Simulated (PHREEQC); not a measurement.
**Arsenic or selenium liquor: an equilibrium model**

Dissolve 0.00049 mol NaAsO2, 0.029 mol NaOH and 0.012 mol CaCl2 per kg of water at 48 °C. Closed to the air; pH follows from the charge balance.

All values are PHREEQC results (ion-association model, wateq4f.dat), not measurements.

Precipitation was switched off in this run.

### Question
Predict the pH.

### Answer
pH 11.68.

### Question
In which forms is Ca present?

### Answer
Ca+2 96 %, CaOH+ 4.0 % of the Ca.

Complexes and solids missing from the database can't appear. At this temperature some constants are extrapolated from 25 °C, and those without enthalpy data are left unchanged.
